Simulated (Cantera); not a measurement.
Cantera run:

```python
import numpy as np
import cantera as ct

gas_names = [...]  # 47 gases of nasa_gas.yaml made of Cl, H, N, O, Si
cond_names = """
    H2O(s) H2O(L) NH4CL(a) NH4CL(b) Si(cr) Si(L) SiO2(Lqz) SiO2(hqz) SiO2(L) Si2N2O(s) Si3N4(a)
""".split()


# ... load() reads the species with a 1 bar reference pressure and builds the phases ...
atoms = {
    'SiO2': {'Si': 1, 'O': 2},
    'HCl': {'H': 1, 'CL': 1},
    'N2': {'N': 2},
}
top_T = {'Si2N2O(s)': 2100, 'Si3N4(a)': 2400}  # K; cautious upper limits of use, not melting points


# ... equilibrate(T, P, feed) seeds the gas with the atoms and calls Mixture.equilibrate('TP', solver="vcs", rtol=1e-11, max_steps=5000) ...
results = []
feed = {'SiO2': 1, 'HCl': 68, 'N2': 1.3}  # mol
for P in [1, 6.8, 46, 320, 2200, 15000, 100000]:
    for T in [1098, 1198, 1298, 1398, 1498, 1598, 1698, 1798, 1898]:
        mix = equilibrate(T, P, feed)
        results.append((T, P, feed, dict(zip(mix.species_names, mix.species_moles))))

for T, P, feed, n in results:
    print(f"{T:7g} {P:10.4g}  " + (" + ".join(c for c in cond_names if n.get(c, 0) > 1e-12) or "gas only"))
```

Result:

```
   1098          1  SiO2(hqz)
   1198          1  SiO2(hqz)
   1298          1  SiO2(hqz)
   1398          1  SiO2(hqz)
   1498          1  SiO2(hqz)
   1598          1  SiO2(hqz)
   1698          1  gas only
   1798          1  gas only
   1898          1  gas only
   1098        6.8  SiO2(hqz)
   1198        6.8  SiO2(hqz)
   1298        6.8  SiO2(hqz)
   1398        6.8  SiO2(hqz)
   1498        6.8  SiO2(hqz)
   1598        6.8  SiO2(hqz)
   1698        6.8  SiO2(L)
   1798        6.8  gas only
   1898        6.8  gas only
   1098         46  SiO2(hqz)
   1198         46  SiO2(hqz)
   1298         46  SiO2(hqz)
   1398         46  SiO2(hqz)
   1498         46  SiO2(hqz)
   1598         46  SiO2(hqz)
   1698         46  SiO2(L)
   1798         46  SiO2(L)
   1898         46  gas only
   1098        320  SiO2(hqz)
   1198        320  SiO2(hqz)
   1298        320  SiO2(hqz)
   1398        320  SiO2(hqz)
   1498        320  SiO2(hqz)
   1598        320  SiO2(hqz)
   1698        320  SiO2(L)
   1798        320  SiO2(L)
   1898        320  SiO2(L)
   1098       2200  SiO2(hqz)
   1198       2200  SiO2(hqz)
   1298       2200  SiO2(hqz)
   1398       2200  SiO2(hqz)
   1498       2200  SiO2(hqz)
   1598       2200  SiO2(hqz)
   1698       2200  SiO2(L)
   1798       2200  SiO2(L)
   1898       2200  SiO2(L)
   1098    1.5e+04  SiO2(hqz)
   1198    1.5e+04  SiO2(hqz)
   1298    1.5e+04  SiO2(hqz)
   1398    1.5e+04  SiO2(hqz)
   1498    1.5e+04  SiO2(hqz)
   1598    1.5e+04  SiO2(hqz)
   1698    1.5e+04  SiO2(L)
   1798    1.5e+04  SiO2(L)
   1898    1.5e+04  SiO2(L)
   1098      1e+05  SiO2(hqz)
   1198      1e+05  SiO2(hqz)
   1298      1e+05  SiO2(hqz)
   1398      1e+05  SiO2(hqz)
   1498      1e+05  SiO2(hqz)
   1598      1e+05  SiO2(hqz)
   1698      1e+05  SiO2(L)
   1798      1e+05  SiO2(L)
   1898      1e+05  SiO2(L)
```

These are equilibrium values from Cantera (NASA tables, ideal gas, pure condensed phases), not measurements of a reactor. The tables' values for SiCl3 are old estimates. The tables hold silica as quartz up to 1696 K and as liquid above; real silica turns to tridymite and cristobalite and melts near 1996 K.
